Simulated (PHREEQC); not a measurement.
Consider water at 66 °C and 500 atm with 0.14 mol/kgw Al2(SO4)3. Closed to the air; pH follows from the charge balance.

The numbers come from PHREEQC with the ion-association model, phreeqc.dat.

Each row changes one thing in this solution. Precipitation was switched off in this run.

```tsv
case	pH	ionic strength (mol/kgw)	SO4-2 (mol/kgw)	HSO4- (mol/kgw)
as made	3.28	0.357	0.0601	0.00174
Al2(SO4)3 replaced by FeSO4 at the same molality	5.37	0.208	0.0521	1.48e-5
Al2(SO4)3 from 0.14 to 0.07 mol/kgw	3.34	0.203	0.0389	0.00118
Al2(SO4)3 replaced by CuSO4 at the same molality	4.04	0.307	0.0766	0.000405
Al2(SO4)3 replaced by (NH4)2SO4 at the same molality	4.94	0.325	0.0924	6.02e-5
0.056 mol/kgw Sr(OH)2 added	4.63	0.474	0.0942	0.000109
diluted 10-fold with water	3.45	0.0557	0.0128	0.000428
temperature from 66 to 55 °C	3.37	0.362	0.0611	0.00107
temperature from 66 to 5 °C	3.85	0.450	0.0811	0.000123
```

Some of these states are supersaturated (in Gibbsite (slow to form), Celestite, for instance). Under pressure, the constants of complexes without a molar volume in the database are unreliable. Constants without temperature data keep their 25 °C values here.
